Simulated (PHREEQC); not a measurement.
Part of a PHREEQC output (ion-association model, phreeqc.dat) (species under 1e-09 mol/kgw left out):

```
Initial solution 1.

-----------------------------Solution composition------------------------------

	Elements           Molality       Moles

	C(4)              5.370e-03   5.370e-03
	N(-3)             2.400e-02   2.400e-02
	Na                3.000e-03   3.000e-03

----------------------------Description of solution----------------------------

                                       pH  =   9.939      Charge balance
                                       pe  =   4.000
    Specific Conductance (µS/cm,  25°C)  = 837
                        Density (g/cm³)  =   0.99722
                               Volume (L)  =   1.00359
                        Activity of water  =   0.999
                 Ionic strength (mol/kgw)  =   9.193e-03
                       Mass of water (kg)  =   1.000e+00
                 Total alkalinity (eq/kg)  =   2.700e-02
                       Total CO2 (mol/kg)  =   5.370e-03
                       Temperature (°C)  =  25.00
                  Electrical balance (eq)  =   2.490e-15
 Percent error, 100*(Cat-|An|)/(Cat+|An|)  =   0.00
                               Iterations  =   7
                                  Total H  = 1.110924e+02
                                  Total O  = 5.552242e+01

----------------------------Distribution of species----------------------------

                                               Log       Log       Log    mole V
   Species          Molality    Activity  Molality  Activity     Gamma  cm³/mol

   OH-             9.731e-05   8.792e-05    -4.012    -4.056    -0.044     -4.04
   H2O             5.551e+01   9.994e-01     1.744    -0.000     0.000     18.07
C(4)          5.370e-03
   HCO3-           3.430e-03   3.115e-03    -2.465    -2.507    -0.042     24.76
   CO3-2           1.866e-03   1.270e-03    -2.729    -2.896    -0.167     -5.03
   NaCO3-          6.928e-05   6.272e-05    -4.159    -4.203    -0.043     -0.93
   NaHCO3          4.637e-06   4.647e-06    -5.334    -5.333     0.001      1.80
   CO2             8.045e-07   8.062e-07    -6.094    -6.094     0.001     34.43
N(-3)         2.400e-02
   NH3             1.960e-02   1.964e-02    -1.708    -1.707     0.001     24.42
   NH4+            4.402e-03   3.965e-03    -2.356    -2.402    -0.045     18.02
Na            3.000e-03
   Na+             2.926e-03   2.653e-03    -2.534    -2.576    -0.043     -1.39
   NaCO3-          6.928e-05   6.272e-05    -4.159    -4.203    -0.043     -0.93
   NaHCO3          4.637e-06   4.647e-06    -5.334    -5.333     0.001      1.80

------------------------------Saturation indices-------------------------------

  Phase               SI** log IAP   log K(298 K,   1 atm)

  CO2(g)           -4.63     -6.09   -1.47  CO2
  H2(g)           -27.93    -31.03   -3.10  H2
  H2O(g)           -1.50     -0.00    1.50  H2O
  NH3(g)           -3.50     -1.71    1.80  NH3
  O2(g)           -27.43    -30.32   -2.89  O2

**For a gas, SI = log10(fugacity). Fugacity = pressure * phi / 1 atm.
  For ideal gases, phi = 1.
```

Q: What share of the C does its main species hold, and what mean charge does dissolved C carry?

A: HCO3- holds 64 % of the C; over all its species the charge per C is -1.35.

This is a speciation only: nothing precipitates in the calculation. Rows of some solids may be left out of the saturation table. The pe isn't typed and stays at its default of 4, so the indices of metals, sulfur and redox gases mean little.
